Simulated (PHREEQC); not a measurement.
A made-up water analysis in mmol/kgw, 15 °C, pH 8.25, pe -0.2: Na 1.81; K 0.0734; Ca 0.181; Mg 0.394; Cl 0.832; S(6) 0.23; Alkalinity (meq/kgw) 1.74; Ba 0.0107.

Na is adjusted to close the charge balance.
Valence states are taken as typed.

Equilibrium calculation in PHREEQC: ion-association model, phreeqc.dat.

Question: The ionic strength comes out as 0.00377 mol/kgw. What activity coefficients do NaSO4-, Ca+2, Na+, K+, Ba+2 get?

Answer: NaSO4- 0.94, Ca+2 0.77, Na+ 0.94, K+ 0.94, Ba+2 0.77.

Precipitation was switched off in this run. Examples of supersaturated solids here: Barite. Others may be too. Complexes and solids missing from the database can't appear.
